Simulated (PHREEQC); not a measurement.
Part of a PHREEQC output (ion-association model, wateq4f.dat) (species under 1e-09 mol/kgw left out):

```
Initial solution 1.

-----------------------------Solution composition------------------------------

	Elements           Molality       Moles

	B                 7.400e-03   7.400e-03
	Cu(2)             3.700e-03   3.700e-03
	F                 7.560e-02   7.560e-02
	Na                4.600e-02   4.600e-02

----------------------------Description of solution----------------------------

                                       pH  =   4.369      Charge balance
                                       pe  =   4.000
                        Activity of water  =   0.998
                 Ionic strength (mol/kgw)  =   5.444e-02
                       Mass of water (kg)  =   1.000e+00
                 Total alkalinity (eq/kg)  =  -2.220e-02
                       Temperature (°C)  =  20.00
                  Electrical balance (eq)  =  -7.954e-12
 Percent error, 100*(Cat-|An|)/(Cat+|An|)  =  -0.00
                               Iterations  =   8
                                  Total H  = 1.110174e+02
                                  Total O  = 5.550870e+01

----------------------------Distribution of species----------------------------

                                               Log       Log       Log    mole V
   Species          Molality    Activity  Molality  Activity     Gamma  cm³/mol

   H+              5.019e-05   4.273e-05    -4.299    -4.369    -0.070      0.00
   H2O             5.551e+01   9.982e-01     1.744    -0.001     0.000     18.05
B             7.400e-03
   BF4-            5.789e-03   4.608e-03    -2.237    -2.336    -0.099     (0)
   BF3OH-          9.252e-04   7.365e-04    -3.034    -3.133    -0.099     (0)
   BF2(OH)2-       5.040e-04   4.012e-04    -3.298    -3.397    -0.099     (0)
   H3BO3           1.790e-04   1.812e-04    -3.747    -3.742     0.005     (0)
   BF(OH)3-        3.063e-06   2.438e-06    -5.514    -5.613    -0.099     (0)
   H2BO3-          2.794e-09   2.224e-09    -8.554    -8.653    -0.099     (0)
Cu(2)         3.700e-03
   Cu+2            2.722e-03   1.292e-03    -2.565    -2.889    -0.324     (0)
   CuF+            9.780e-04   7.997e-04    -3.010    -3.097    -0.087     (0)
   CuOH+           3.716e-07   3.018e-07    -6.430    -6.520    -0.090     (0)
   Cu2(OH)2+2      5.382e-08   2.406e-08    -7.269    -7.619    -0.350     (0)
   Cu(OH)2         1.455e-08   1.473e-08    -7.837    -7.832     0.005     (0)
F             7.560e-02
   F-              4.416e-02   3.564e-02    -1.355    -1.448    -0.093     (0)
   BF4-            5.789e-03   4.608e-03    -2.237    -2.336    -0.099     (0)
   HF              2.063e-03   2.089e-03    -2.685    -2.680     0.005     (0)
   CuF+            9.780e-04   7.997e-04    -3.010    -3.097    -0.087     (0)
   BF3OH-          9.252e-04   7.365e-04    -3.034    -3.133    -0.099     (0)
   NaF             7.513e-04   7.608e-04    -3.124    -3.119     0.005     (0)
   BF2(OH)2-       5.040e-04   4.012e-04    -3.298    -3.397    -0.099     (0)
   HF2-            3.395e-04   2.740e-04    -3.469    -3.562    -0.093     (0)
   H2F2            1.342e-05   1.359e-05    -4.872    -4.867     0.005     (0)
   BF(OH)3-        3.063e-06   2.438e-06    -5.514    -5.613    -0.099     (0)
Na            4.600e-02
   Na+             4.525e-02   3.710e-02    -1.344    -1.431    -0.086     (0)
   NaF             7.513e-04   7.608e-04    -3.124    -3.119     0.005     (0)

------------------------------Saturation indices-------------------------------

  Phase               SI** log IAP   log K(293 K,   1 atm)

  Cu(OH)2          -2.98      5.85    8.83  Cu(OH)2
  CuF2             -5.33     -5.78   -0.45  CuF2
  CuF2:2H2O        -1.28     -5.79   -4.50  CuF2:2H2O
  H2(g)           -16.74    -19.87   -3.13  H2
  H2O(g)           -1.64     -0.00    1.64  H2O
  O2(g)           -51.44    -54.29   -2.85  O2
  Tenorite         -1.96      5.85    7.81  CuO

**For a gas, SI = log10(fugacity). Fugacity = pressure * phi / 1 atm.
  For ideal gases, phi = 1.
```

**Question.** What share of the F does its main species hold, and what mean charge does dissolved F carry?

**Answer.** F- holds 58 % of the F; over all its species the charge per F is -0.67.

This is a speciation only: nothing precipitates in the calculation. Real BF4- forms and hydrolyses slowly; the run takes it at equilibrium. Rows of some solids may be left out of the saturation table. The pe isn't typed and stays at its default of 4, so the indices of metals, sulfur and redox gases mean little.
